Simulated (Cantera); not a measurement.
A perfectly stirred reactor is fed with C2H6 : O2 : N2 = 1 : 3.65 : 13.7 (molar parts), equivalence ratio 0.96, at 2.00 bar; it is adiabatic with a 475 K inlet, and is followed from long to short residence time, starting on the burning branch (τ in s: 0.21, 0.1, 0.052, 0.026, 0.013, 0.0066, 0.0033, 0.0017, 0.00084, 0.00042, 0.00021, 0.00011, 5.3e-05).

Detailed kinetics in Cantera: GRI-Mech 3.0 (53 species, 325 reactions).

Task: What does this change do: inlet temperature 475 to 348 K?

Result: 
```tsv
quantity	before	after
blow-out, bracketed by the residence times tried	burning at 53.0 µs, the shortest tried	burning at 53.0 µs, the shortest tried
x(C2H6) at τ = 0.210 s	4.32e-8	6.04e-8
x(O2) at τ = 0.210 s	0.0114	0.0105
x(NO) at τ = 0.210 s	0.00303	0.00214
x(C2H4) at τ = 0.210 s	1.05e-7	1.58e-7
x(H) at τ = 0.210 s	0.000453	0.000292
x(C2H6) at τ = 3.30 ms	2.48e-6	3.23e-6
x(O2) at τ = 3.30 ms	0.0167	0.0162
x(NO) at τ = 3.30 ms	0.000555	0.000362
x(C2H4) at τ = 3.30 ms	4.70e-6	6.23e-6
x(H) at τ = 3.30 ms	0.00144	0.00132
```

Task: What does this change do: 0.58 parts H2 added?

Result: 
```
quantity                                                                          before                                   after
------------------------------------------------  --------------------------------------  --------------------------------------
blow-out, bracketed by the residence times tried  burning at 53.0 µs, the shortest tried  burning at 53.0 µs, the shortest tried
x(C2H6) at τ = 0.210 s                                                           4.32e-8                                 3.49e-8
x(O2) at τ = 0.210 s                                                              0.0114                                 0.00387
x(NO) at τ = 0.210 s                                                             0.00303                                 0.00209
x(C2H4) at τ = 0.210 s                                                           1.05e-7                                 7.45e-8
x(H) at τ = 0.210 s                                                             0.000453                                0.000910
x(C2H6) at τ = 3.30 ms                                                           2.48e-6                                 2.03e-6
x(O2) at τ = 3.30 ms                                                              0.0167                                 0.00851
x(NO) at τ = 3.30 ms                                                            0.000555                                0.000671
x(C2H4) at τ = 3.30 ms                                                           4.70e-6                                 3.44e-6
x(H) at τ = 3.30 ms                                                              0.00144                                 0.00234
```
